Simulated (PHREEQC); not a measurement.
Dissolve 30 mmol/kgw HCl, 0.1 mmol/kgw FeSO4 and 76 mmol/kgw NiSO4 at 25 °C. Closed to the air; pH follows from the charge balance.

Model: ion-association model, wateq4f.dat, run in PHREEQC.

Problem. Give the saturation index SI = log(IAP/K) of Melanterite (FeSO4:7H2O), Morenosite (NiSO4:7H2O), before anything precipitates. Which could form?

Solution. Melanterite -4.50; Morenosite -1.48. All of them are undersaturated. (pH 1.93.)

A positive SI says that a solid can form, not how fast.
